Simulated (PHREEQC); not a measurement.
PHREEQC input (ion-association model, phreeqc.dat):

```
SOLUTION 1
  temp 25
  units mol/kgw
  pH 7 charge
  Cl 0.142
  Mg 0.071
END
```

Output (species under 1e-12 mol/kgw left out):

```
Initial solution 1.

-----------------------------Solution composition------------------------------

	Elements           Molality       Moles

	Cl                1.420e-01   1.420e-01
	Mg                7.100e-02   7.100e-02

----------------------------Description of solution----------------------------

                                       pH  =   6.495      Charge balance
                                       pe  =   4.000
    Specific Conductance (µS/cm,  25°C)  = 13105
                        Density (g/cm³)  =   1.00264
                               Volume (L)  =   1.00410
                        Activity of water  =   0.996
                 Ionic strength (mol/kgw)  =   2.130e-01
                       Mass of water (kg)  =   1.000e+00
                 Total alkalinity (eq/kg)  =  -6.133e-20
                       Temperature (°C)  =  25.00
                  Electrical balance (eq)  =  -3.161e-13
 Percent error, 100*(Cat-|An|)/(Cat+|An|)  =  -0.00
                               Iterations  =   4
                                  Total H  = 1.110124e+02
                                  Total O  = 5.550622e+01

----------------------------Distribution of species----------------------------

                                               Log       Log       Log    mole V
   Species          Molality    Activity  Molality  Activity     Gamma  cm³/mol

   H+              4.020e-07   3.197e-07    -6.396    -6.495    -0.100      0.00
   OH-             4.496e-08   3.155e-08    -7.347    -7.501    -0.154     -3.47
   H2O             5.551e+01   9.964e-01     1.744    -0.002     0.000     18.07
Cl            1.420e-01
   Cl-             1.420e-01   1.009e-01    -0.848    -0.996    -0.148     18.47
Mg            7.100e-02
   Mg+2            7.100e-02   2.401e-02    -1.149    -1.620    -0.471    -20.90
   MgOH+           3.570e-07   2.718e-07    -6.447    -6.566    -0.119     (0)

------------------------------Saturation indices-------------------------------

  Phase               SI** log IAP   log K(298 K,   1 atm)

  H2(g)           -21.04    -24.14   -3.10  H2
  H2O(g)           -1.50     -0.00    1.50  H2O
  O2(g)           -41.21    -44.10   -2.89  O2

**For a gas, SI = log10(fugacity). Fugacity = pressure * phi / 1 atm.
  For ideal gases, phi = 1.
```

No solid was allowed to form. Rows of some solids may be left out of the saturation table. The pe isn't typed and stays at its default of 4, so the indices of metals, sulfur and redox gases mean little.
